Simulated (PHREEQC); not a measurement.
Solution (60 °C): 0.023 mol TMAH and 5.4e-05 mol K2SiO3 per kg of water. It is in equilibrium with CO2 at log p = -3.4 (atm). Otherwise closed; pH follows from the charge balance.

Equilibrium calculation in PHREEQC: ion-association model, wateq4f.dat.

**Question.** Give the saturation index SI = log(IAP/K) of SiO2(a) (SiO2), Chalcedony (SiO2), before anything precipitates. Which could form?

**Answer.** SiO2(a) -2.22; Chalcedony -1.48. All of them are undersaturated. (pH 9.52.)

(CH3)4N+ isn't in the database: it is added as a free cation with an ion size of 4 Å. Constants without temperature data keep their 25 °C values here.
